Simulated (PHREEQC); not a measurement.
Part of a PHREEQC output (ion-association model, wateq4f.dat) (species under 1e-09 mol/kgw left out):

```
Initial solution 1.

-----------------------------Solution composition------------------------------

	Elements           Molality       Moles

	Cl                1.280e+00   1.280e+00
	Cu(2)             6.100e-01   6.100e-01
	Fe(3)             2.000e-02   2.000e-02
	N(5)              1.000e-02   1.000e-02

----------------------------Description of solution----------------------------

                                       pH  =   2.110      Charge balance
                                       pe  =   4.000
                        Activity of water  =   0.972
                 Ionic strength (mol/kgw)  =   1.421e+00
                       Mass of water (kg)  =   1.000e+00
                 Total alkalinity (eq/kg)  =  -5.000e-02
                       Temperature (°C)  =  25.00
                  Electrical balance (eq)  =   1.398e-09
 Percent error, 100*(Cat-|An|)/(Cat+|An|)  =   0.00
                               Iterations  =  14
                                  Total H  = 1.110236e+02
                                  Total O  = 5.553678e+01

----------------------------Distribution of species----------------------------

                                               Log       Log       Log    mole V
   Species          Molality    Activity  Molality  Activity     Gamma  cm³/mol

   H+              1.057e-02   7.755e-03    -1.976    -2.110    -0.134      0.00
   H2O             5.551e+01   9.718e-01     1.744    -0.012     0.000     18.07
Cl            1.280e+00
   Cl-             1.007e+00   5.857e-01     0.003    -0.232    -0.235     (0)
   CuCl+           1.975e-01   1.145e-01    -0.704    -0.941    -0.237     (0)
   CuCl2           2.596e-02   3.600e-02    -1.586    -1.444     0.142     (0)
   FeCl+2          1.210e-02   1.822e-03    -1.917    -2.739    -0.822     (0)
   FeCl2+          5.472e-03   4.766e-03    -2.262    -2.322    -0.060     (0)
   FeCl3           2.013e-04   2.792e-04    -3.696    -3.554     0.142     (0)
   CuCl3-          1.291e-04   7.482e-05    -3.889    -4.126    -0.237     (0)
   CuCl4-2         1.458e-06   2.196e-07    -5.836    -6.658    -0.822     (0)
Cu(2)         6.100e-01
   Cu+2            3.864e-01   7.261e-02    -0.413    -1.139    -0.726     (0)
   CuCl+           1.975e-01   1.145e-01    -0.704    -0.941    -0.237     (0)
   CuCl2           2.596e-02   3.600e-02    -1.586    -1.444     0.142     (0)
   CuCl3-          1.291e-04   7.482e-05    -3.889    -4.126    -0.237     (0)
   CuCl4-2         1.458e-06   2.196e-07    -5.836    -6.658    -0.822     (0)
   CuOH+           1.570e-07   9.099e-08    -6.804    -7.041    -0.237     (0)
   Cu2(OH)2+2      6.293e-09   3.623e-09    -8.201    -8.441    -0.240     (0)
Fe(3)         2.000e-02
   FeCl+2          1.210e-02   1.822e-03    -1.917    -2.739    -0.822     (0)
   FeCl2+          5.472e-03   4.766e-03    -2.262    -2.322    -0.060     (0)
   Fe+3            1.668e-03   1.030e-04    -2.778    -3.987    -1.209     (0)
   FeOH+2          5.533e-04   8.333e-05    -3.257    -4.079    -0.822     (0)
   FeCl3           2.013e-04   2.792e-04    -3.696    -3.554     0.142     (0)
   Fe(OH)2+        5.420e-06   3.458e-06    -5.266    -5.461    -0.195     (0)
   Fe2(OH)2+4      1.702e-06   1.869e-07    -5.769    -6.728    -0.959     (0)
   Fe3(OH)4+5      4.260e-09   1.350e-10    -8.371    -9.870    -1.499     (0)
N(5)          1.000e-02
   NO3-            1.000e-02   5.253e-03    -2.000    -2.280    -0.280     (0)

------------------------------Saturation indices-------------------------------

  Phase               SI** log IAP   log K(298 K,   1 atm)

  Atacamite        -3.56      3.78    7.34  Cu2(OH)3Cl
  Cu(OH)2          -5.58      3.06    8.64  Cu(OH)2
  Cu2(OH)3NO3      -7.50      1.74    9.24  Cu2(OH)3NO3
  Fe(OH)2.7Cl.3     4.65      1.61   -3.04  Fe(OH)2.7Cl0.3
  Fe(OH)3(a)       -2.58      2.31    4.89  Fe(OH)3
  Goethite          3.32      2.32   -1.00  FeOOH
  H2(g)           -12.22    -15.37   -3.15  H2
  H2O(g)           -1.52     -0.01    1.51  H2O
  Hematite          8.66      4.65   -4.01  Fe2O3
  Maghemite        -1.74      4.65    6.39  Fe2O3
  Melanothallite   -5.33     -1.60    3.73  CuCl2
  O2(g)           -58.77    -61.66   -2.89  O2
  Tenorite         -4.55      3.07    7.62  CuO

**For a gas, SI = log10(fugacity). Fugacity = pressure * phi / 1 atm.
  For ideal gases, phi = 1.
```

### Question
What share of the Cu does its main species hold, and what mean charge does dissolved Cu carry?

### Answer
Cu+2 holds 63 % of the Cu; over all its species the charge per Cu is 1.59.

No solid was allowed to form. Saturation is exceeded, for instance for Hematite (slow to form), Goethite (slow to form); the values hold only as long as no solid forms. Caution: at this ionic strength the ion-association model is outside its range; a Pitzer model would be the better tool where its parameters exist. Complexes and solids missing from the database can't appear. Rows of some solids may be left out of the saturation table. The pe isn't typed and stays at its default of 4, so the indices of metals, sulfur and redox gases mean little.
